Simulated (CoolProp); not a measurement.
A single-stage vapour-compression cycle with R1234ze(E): evaporating at 231.15 K (dew point), condensing at 251.15 K (bubble point), superheat 2 K, subcooling 8 K, compressor efficiency 0.75, no pressure losses. Each further row changes one setting.

Computed with CoolProp (reference Helmholtz-energy equation of state, Thol 2016).

```tsv
case	cooling COP	pressure ratio	discharge temperature (K)	refrigerating effect (kJ/kg)	volumetric capacity (kJ/m³)
as stated	8.50	2.69	263.4	195	385
evaporating temperature 236.15 K	11.8	2.06	260.5	198	503
condensing temperature 246.15 K	11.5	2.14	256.3	201	397
subcooling 13 K	8.78	2.69	263.4	201	397
superheat 12 K	8.46	2.69	273.9	203	383
compressor efficiency 0.65	7.37	2.69	267.6	195	385
```
